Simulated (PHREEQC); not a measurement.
Part of a PHREEQC output (ion-association model, wateq4f.dat) (species under 1e-09 mol/kgw left out):

```
Initial solution 1.

-----------------------------Solution composition------------------------------

	Elements           Molality       Moles

	C(4)              1.200e-03   1.200e-03
	Cl                2.800e-02   2.800e-02
	Fe(2)             7.400e-04   7.400e-04
	K                 1.200e-03   1.200e-03
	Ni                1.400e-02   1.400e-02
	S(6)              7.400e-04   7.400e-04

----------------------------Description of solution----------------------------

                                       pH  =   6.015      Charge balance
                                       pe  =   4.000
                        Activity of water  =   0.999
                 Ionic strength (mol/kgw)  =   4.255e-02
                       Mass of water (kg)  =   1.000e+00
                 Total alkalinity (eq/kg)  =   1.200e-03
                       Total CO2 (mol/kg)  =   1.200e-03
                       Temperature (°C)  =  25.00
                  Electrical balance (eq)  =  -1.735e-18
 Percent error, 100*(Cat-|An|)/(Cat+|An|)  =  -0.00
                               Iterations  =  10
                                  Total H  = 1.110128e+02
                                  Total O  = 5.551238e+01

----------------------------Distribution of species----------------------------

                                               Log       Log       Log    mole V
   Species          Molality    Activity  Molality  Activity     Gamma  cm³/mol

   H+              1.124e-06   9.668e-07    -5.949    -6.015    -0.065      0.00
   OH-             1.258e-08   1.035e-08    -7.900    -7.985    -0.085     (0)
   H2O             5.551e+01   9.992e-01     1.744    -0.000     0.000     18.07
C(4)          1.200e-03
   CO2             3.947e-04   3.985e-04    -3.404    -3.400     0.004     (0)
   NiCO3           3.945e-04   3.984e-04    -3.404    -3.400     0.004     (0)
   HCO3-           2.188e-04   1.832e-04    -3.660    -3.737    -0.077     (0)
   NiHCO3+         1.842e-04   1.529e-04    -3.735    -3.816    -0.081     (0)
   FeHCO3+         7.808e-06   6.484e-06    -5.107    -5.188    -0.081     (0)
   FeCO3           7.471e-08   7.544e-08    -7.127    -7.122     0.004     (0)
   CO3-2           1.806e-08   8.887e-09    -7.743    -8.051    -0.308     (0)
   Ni(CO3)2-2      1.294e-08   6.152e-09    -7.888    -8.211    -0.323     (0)
Cl            2.800e-02
   Cl-             2.752e-02   2.266e-02    -1.560    -1.645    -0.084     (0)
   NiCl+           4.144e-04   3.442e-04    -3.383    -3.463    -0.081     (0)
   NiCl2           2.803e-05   2.831e-05    -4.552    -4.548     0.004     (0)
   FeCl+           1.326e-05   1.107e-05    -4.877    -4.956    -0.079     (0)
Fe(2)         7.400e-04
   Fe+2            7.048e-04   3.539e-04    -3.152    -3.451    -0.299     (0)
   FeSO4           1.394e-05   1.408e-05    -4.856    -4.852     0.004     (0)
   FeCl+           1.326e-05   1.107e-05    -4.877    -4.956    -0.079     (0)
   FeHCO3+         7.808e-06   6.484e-06    -5.107    -5.188    -0.081     (0)
   FeOH+           1.386e-07   1.157e-07    -6.858    -6.937    -0.079     (0)
   FeCO3           7.471e-08   7.544e-08    -7.127    -7.122     0.004     (0)
K             1.200e-03
   K+              1.198e-03   9.865e-04    -2.921    -3.006    -0.084     (0)
   KSO4-           1.851e-06   1.550e-06    -5.733    -5.810    -0.077     (0)
Ni            1.400e-02
   Ni+2            1.272e-02   6.047e-03    -1.896    -2.218    -0.323     (0)
   NiCl+           4.144e-04   3.442e-04    -3.383    -3.463    -0.081     (0)
   NiCO3           3.945e-04   3.984e-04    -3.404    -3.400     0.004     (0)
   NiSO4           2.611e-04   2.637e-04    -3.583    -3.579     0.004     (0)
   NiHCO3+         1.842e-04   1.529e-04    -3.735    -3.816    -0.081     (0)
   NiCl2           2.803e-05   2.831e-05    -4.552    -4.548     0.004     (0)
   NiOH+           1.039e-06   8.628e-07    -5.983    -6.064    -0.081     (0)
   Ni(CO3)2-2      1.294e-08   6.152e-09    -7.888    -8.211    -0.323     (0)
   Ni(SO4)2-2      6.661e-09   3.168e-09    -8.176    -8.499    -0.323     (0)
S(6)          7.400e-04
   SO4-2           4.630e-04   2.237e-04    -3.334    -3.650    -0.316     (0)
   NiSO4           2.611e-04   2.637e-04    -3.583    -3.579     0.004     (0)
   FeSO4           1.394e-05   1.408e-05    -4.856    -4.852     0.004     (0)
   KSO4-           1.851e-06   1.550e-06    -5.733    -5.810    -0.077     (0)
   HSO4-           2.531e-08   2.102e-08    -7.597    -7.677    -0.081     (0)
   Ni(SO4)2-2      6.661e-09   3.168e-09    -8.176    -8.499    -0.323     (0)

------------------------------Saturation indices-------------------------------

  Phase               SI** log IAP   log K(298 K,   1 atm)

  Bunsenite        -2.64      9.81   12.45  NiO
  CO2(g)           -1.93     -3.40   -1.47  CO2
  H2(g)           -20.03    -23.18   -3.15  H2
  H2O(g)           -1.51     -0.00    1.51  H2O
  Melanterite      -4.89     -7.10   -2.21  FeSO4:7H2O
  Morenosite       -3.51     -5.87   -2.36  NiSO4:7H2O
  Ni(OH)2          -0.99      9.81   10.80  Ni(OH)2
  Ni4(OH)6SO4      -8.44     23.56   32.00  Ni4(OH)6SO4
  O2(g)           -43.13    -46.02   -2.89  O2
  Retgersite       -3.83     -5.87   -2.04  NiSO4:6H2O
  Siderite         -0.61    -11.50  -10.89  FeCO3
  Siderite(d)(3)   -1.05    -11.50  -10.45  FeCO3

**For a gas, SI = log10(fugacity). Fugacity = pressure * phi / 1 atm.
  For ideal gases, phi = 1.
```

Question: What share of the Ni does its main species hold, and what mean charge does dissolved Ni carry?

Answer: Ni+2 holds 91 % of the Ni; over all its species the charge per Ni is 1.86.

No solid was allowed to form. Rows of some solids may be left out of the saturation table. The pe isn't typed and stays at its default of 4, so the indices of metals, sulfur and redox gases mean little.
